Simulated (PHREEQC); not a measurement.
0.89 g of hydrous ferric oxide (600 m²/g; 0.2 weak and 0.005 strong sites per Fe, Dzombak-Morel constants, diffuse double layer) in 1 kg of water with 0.005 mol/kgw of an inert sodium salt and 0.52 mmol/kgw NaAsO2, at 25 °C; the pH is set by adding NaOH or the inert anion's acid. The system is closed to oxygen. CO2 from the air is kept out. Nothing may precipitate in this run.

The numbers come from PHREEQC with the ion-association model, wateq4f.dat.

```
pH    As sorbed (%)  surface charge σ (C/m²)  surface potential ψ (mV)
----  -------------  -----------------------  ------------------------
3              97.7                    0.247                       200
4.33            [?]                      [?]                       175
5              99.6                    0.085                       152
5.67           99.6                    0.050                       [?]
7              99.7                      [?]                        61
8.33           99.6                   -0.002                       -12
9               [?]                   -0.010                       [?]
9.67           98.4                   -0.021                       -84
11             77.9                   -0.077                      -144
```

**Question.** Fill in the missing entries.

**Answer.** 
- 4.33, As sorbed (%): 99.5
- 4.33, surface charge σ (C/m²): 0.135
- 5.67, surface potential ψ (mV): 125
- 7, surface charge σ (C/m²): 0.013
- 9, As sorbed (%): 99.4
- 9, surface potential ψ (mV): -49

The oxide is taken as insoluble; below pH 4 it would dissolve.
